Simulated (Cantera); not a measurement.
An isothermal, constant-pressure homogeneous reactor starts with C₂H₆ : O₂ : N₂ = 0.0062 : 0.0024 : 1 (molar parts), at 1198 K and 4.80 bar.

Detailed kinetics in Cantera: GRI-Mech 3.0 (53 species, 325 reactions). GRI-Mech 3.0 stops at C3 and has no aromatics, soot or wall deposition, so with more carbon than oxygen in the feed, carbon stays in small species such as C2H2 where larger ones or solid carbon would form.

x: mole fraction; the columns are a selection and need not sum to one.

```json
[
 {"t (s)": "8.00e-5", "x C₂H₆": "0.00615", "x O₂": "0.00238", "x H₂O₂": "1.50e-11", "x NO": "<1e-12", "x HCO": "<1e-12", "x O": "2.71e-10", "x H₂": "7.91e-7"},
 {"t (s)": "0.000260", "x C₂H₆": "0.00613", "x O₂": "0.00238", "x H₂O₂": "9.08e-9", "x NO": "<1e-12", "x HCO": "9.96e-12", "x O": "1.49e-9", "x H₂": "1.57e-5"},
 {"t (s)": "0.000846", "x C₂H₆": "0.00590", "x O₂": "0.00235", "x H₂O₂": "3.83e-7", "x NO": "<1e-12", "x HCO": "6.65e-10", "x O": "6.00e-9", "x H₂": "0.000208"},
 {"t (s)": "0.00275", "x C₂H₆": "0.00432", "x O₂": "0.00214", "x H₂O₂": "4.79e-7", "x NO": "7.82e-12", "x HCO": "1.03e-8", "x O": "2.00e-8", "x H₂": "0.00155"},
 {"t (s)": "0.00894", "x C₂H₆": "[?]", "x O₂": "[?]", "x H₂O₂": "[?]", "x NO": "2.29e-10", "x HCO": "[?]", "x O": "[?]", "x H₂": "[?]"},
 {"t (s)": "0.0291", "x C₂H₆": "9.44e-5", "x O₂": "0.000140", "x H₂O₂": "2.90e-9", "x NO": "2.66e-10", "x HCO": "1.10e-9", "x O": "1.77e-9", "x H₂": "0.00683"},
 {"t (s)": "0.0946", "x C₂H₆": "2.73e-5", "x O₂": "2.58e-5", "x H₂O₂": "2.85e-10", "x NO": "1.85e-10", "x HCO": "6.92e-11", "x O": "9.76e-11", "x H₂": "0.00736"},
 {"t (s)": "0.308", "x C₂H₆": "1.39e-5", "x O₂": "4.29e-6", "x H₂O₂": "2.55e-11", "x NO": "1.55e-10", "x HCO": "8.89e-12", "x O": "6.13e-12", "x H₂": "0.00775"},
 {"t (s)": "1.00", "x C₂H₆": "[?]", "x O₂": "[?]", "x H₂O₂": "1.06e-12", "x NO": "1.34e-10", "x HCO": "3.48e-12", "x O": "<1e-12", "x H₂": "0.00813"}
]
```

### Question
Fill in the missing entries.

### Answer

- 0.00894, x C₂H₆: 0.000791
- 0.00894, x O₂: 0.000921
- 0.00894, x H₂O₂: 6.87e-8
- 0.00894, x HCO: 1.94e-8
- 0.00894, x O: 2.92e-8
- 0.00894, x H₂: 0.00529
- 1.00, x C₂H₆: 9.38e-6
- 1.00, x O₂: 2.65e-7
